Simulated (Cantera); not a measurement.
A freely propagating, adiabatic, planar premixed flame of C2H6 : O2 : N2 = 1 : 3.5 : 13.2 (molar parts), equivalence ratio 1.0, unburnt at 300 K and 1.10 bar; mixture-averaged transport, grid criteria slope 0.08 and curve 0.16, no radiation.

Cantera simulation using GRI-Mech 3.0 (53 species, 325 reactions); the numbers are that mechanism's predictions, not measurements. Burning velocities carry a grid error of a few per cent, more on coarse grids.

Question: What does this change do: inlet temperature 300 to 650 K?

Answer: 
```tsv
quantity	before	after
laminar burning velocity	41.6 cm/s	160 cm/s
thermal thickness	0.352 mm	0.258 mm
peak x(C2H2)	0.000823	0.00127
peak x(CH2)	5.08e-5	9.15e-5
```

Question: What does this change do: inlet temperature 300 to 498 K?

Answer: 
```csv
quantity,before,after
laminar burning velocity,41.6 cm/s,96.7 cm/s
thermal thickness,0.352 mm,0.292 mm
peak x(C2H2),0.000823,0.00105
peak x(CH2),5.08e-5,7.16e-5
```

Question: What does this change do: C2H6 1 to 0.78 parts?

Answer: 
| quantity | before | after |
|---|---|---|
| laminar burning velocity | 41.6 cm/s | 29.6 cm/s |
| thermal thickness | 0.352 mm | 0.431 mm |
| peak x(C2H2) | 0.000823 | 0.000252 |
| peak x(CH2) | 5.08e-5 | 1.88e-5 |
